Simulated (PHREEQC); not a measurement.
PHREEQC input (ion-association model, phreeqc.dat):

```
SOLUTION 1
  temp 25
  pressure 10
  units mmol/kgw
  pH 7 charge
  S(6) 0.088
  Ca 0.077
  Na 0.022
END
```

Output:

```
Initial solution 1.

-----------------------------Solution composition------------------------------

	Elements           Molality       Moles

	Ca                7.700e-05   7.700e-05
	Na                2.200e-05   2.200e-05
	S(6)              8.800e-05   8.800e-05

----------------------------Description of solution----------------------------

                                       pH  =   6.997      Charge balance
                                       pe  =   4.000
    Specific Conductance (µS/cm,  25°C)  = 23
                        Density (g/cm³)  =   0.99746
                               Volume (L)  =   1.00256
                        Activity of water  =   1.000
                 Ionic strength (mol/kgw)  =   3.371e-04
                       Mass of water (kg)  =   1.000e+00
                 Total alkalinity (eq/kg)  =  -2.039e-19
                       Temperature (°C)  =  25.00
                           Pressure (atm)  = 10.00
                  Electrical balance (eq)  =  -1.014e-14
 Percent error, 100*(Cat-|An|)/(Cat+|An|)  =  -0.00
                               Iterations  =   3
                                  Total H  = 1.110124e+02
                                  Total O  = 5.550657e+01

----------------------------Distribution of species----------------------------

                                               Log       Log       Log    mole V
   Species          Molality    Activity  Molality  Activity     Gamma  cm³/mol

   OH-             1.035e-07   1.013e-07    -6.985    -6.994    -0.009     -4.09
   H+              1.028e-07   1.007e-07    -6.988    -6.997    -0.009      0.00
   H2O             5.551e+01   1.000e+00     1.744    -0.000     0.000     18.06
Ca            7.700e-05
   Ca+2            7.601e-05   6.992e-05    -4.119    -4.155    -0.036    -18.12
   CaSO4           9.906e-07   9.907e-07    -6.004    -6.004     0.000      7.53
   CaOH+           1.176e-10   1.152e-10    -9.929    -9.939    -0.009     (0)
   CaHSO4+         6.717e-13   6.577e-13   -12.173   -12.182    -0.009     (0)
H(0)          1.421e-25
   H2              7.106e-26   7.107e-26   -25.148   -25.148     0.000     28.60
Na            2.200e-05
   Na+             2.199e-05   2.153e-05    -4.658    -4.667    -0.009     -1.47
   NaSO4-          8.816e-09   8.634e-09    -8.055    -8.064    -0.009     13.57
   NaOH            2.177e-22   2.177e-22   -21.662   -21.662     0.000     (0)
O(0)          0.000e+00
   O2              0.000e+00   0.000e+00   -42.092   -42.092     0.000     30.39
S(6)          8.800e-05
   SO4-2           8.700e-05   8.001e-05    -4.060    -4.097    -0.036     14.42
   CaSO4           9.906e-07   9.907e-07    -6.004    -6.004     0.000      7.53
   NaSO4-          8.816e-09   8.634e-09    -8.055    -8.064    -0.009     13.57
   HSO4-           7.926e-10   7.761e-10    -9.101    -9.110    -0.009     40.24
   CaHSO4+         6.717e-13   6.577e-13   -12.173   -12.182    -0.009     (0)

------------------------------Saturation indices-------------------------------

  Phase               SI** log IAP   log K(298 K,  10 atm)

  Gypsum           -3.68     -8.25   -4.57  CaSO4:2H2O
  H2(g)           -22.04    -25.15   -3.11  H2
  H2O(g)           -1.50     -0.00    1.50  H2O
  O2(g)           -39.19    -42.09   -2.90  O2

**For a gas, SI = log10(fugacity). Fugacity = pressure * phi / 1 atm.
  For ideal gases, phi = 1.
```

Precipitation was switched off in this run. Rows of some solids may be left out of the saturation table. The pe isn't typed and stays at its default of 4, so the indices of metals, sulfur and redox gases mean little.
